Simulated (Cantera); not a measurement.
Cantera run:

```python
import numpy as np
import cantera as ct

gas_names = """
    NH3 H H2
""".split()
cond_names = """
    Cr(cr) Cr(L) CrN(s) Cr2N(s)
""".split()


def load(file, names, dense=False):
    # The tables refer to 1 bar. Condensed volumes are neglected.
    table = {s.name: s for s in ct.Species.list_from_file(file)}
    out = []
    for n in names:
        d = dict(table[n].input_data)
        d["thermo"] = dict(d["thermo"], **{"reference-pressure": 1e5})
        if dense:
            d["equation-of-state"] = {"model": "constant-volume", "density": "1e6 g/cm^3"}
        out.append(ct.Species.from_dict(d))
    return out


species = {s.name: s for s in load("nasa_gas.yaml", gas_names) + load("nasa_condensed.yaml", cond_names)}
# Each term lists the table entries of one substance; the one whose range holds T is used.
reactions = {
    'Cr + NH3(g) = CrN + 3 H(g)':
        [(-1, ['Cr(cr)', 'Cr(L)']), (-1, ['NH3']), (1, ['CrN(s)']), (3, ['H'])],
    '2 NH3(g) + 4 Cr = 2 Cr2N + 3 H2(g)':
        [(-2, ['NH3']), (-4, ['Cr(cr)', 'Cr(L)']), (2, ['Cr2N(s)']), (3, ['H2'])],
}


def pick(names, T):
    return next(species[n] for n in names if species[n].thermo.min_temp <= T <= species[n].thermo.max_temp)


results = []
for label, terms in reactions.items():
    print(label)
    print("     T/K   dH/kJ  dS/(J/K)   dG/kJ   log10 K")
    for T in [300, 1275, 1325, 1375, 1425, 1475, 1525]:
        used = [(nu, pick(names, T)) for nu, names in terms]
        dH = sum(nu * s.thermo.h(T) for nu, s in used) / 1e6
        dS = sum(nu * s.thermo.s(T) for nu, s in used) / 1e3
        dG = dH - T * dS / 1e3
        logK = -dG * 1e6 / (ct.gas_constant * T * np.log(10))
        results.append((label, T, dH, dS, dG, logK, [s.name for _, s in used]))
        print(f"{T:8g} {dH:8.1f} {dS:8.1f} {dG:8.1f} {logK:8.2f}")
```

Output:

```
Cr + NH3(g) = CrN + 3 H(g)
     T/K   dH/kJ  dS/(J/K)   dG/kJ   log10 K
     300    582.7    165.3    533.1   -92.83
    1275    616.2    220.6    334.9   -13.72
    1325    617.1    221.3    323.8   -12.77
    1375    617.9    221.9    312.7   -11.88
    1425    618.6    222.5    301.6   -11.06
    1475    619.3    222.9    290.5   -10.29
    1525    619.9    223.3    279.3    -9.57
2 NH3(g) + 4 Cr = 2 Cr2N + 3 H2(g)
     T/K   dH/kJ  dS/(J/K)   dG/kJ   log10 K
     300   -159.1     42.2   -171.7    29.90
    1275   -120.7    105.3   -255.1    10.45
    1325   -119.8    106.1   -260.3    10.26
    1375   -119.0    106.7   -265.7    10.09
    1425   -118.3    107.2   -271.0     9.93
    1475   -117.7    107.6   -276.4     9.79
    1525   -117.2    107.9   -281.8     9.65
```

Standard-state values (1 bar) from the NASA 1993 polynomials, evaluated with Cantera. Condensed species are held in their standard states even where they would react or evaporate.
